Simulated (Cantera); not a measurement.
A freely propagating, adiabatic, planar premixed flame of C2H6 : O2 : N2 = 1 : 3.5 : 13.2 (molar parts), unburnt at 650 K and 100000 Pa; mixture-averaged transport, grid criteria slope 0.08 and curve 0.16, no radiation.

Computed with Cantera and GRI-Mech 3.0 (53 species, 325 reactions). Burning velocities carry a grid error of a few per cent, more on coarse grids.

**Question.** Predict: laminar burning velocity; thermal thickness; peak x(HCO); peak x(CH2CO); peak x(C2H).

**Answer.** 
| Property | Result |
|---|---|
| laminar burning velocity | 163 cm/s |
| thermal thickness | 0.280 mm |
| peak x(HCO) | 0.000108 |
| peak x(CH2CO) | 0.00106 |
| peak x(C2H) | 3.68e-6 |
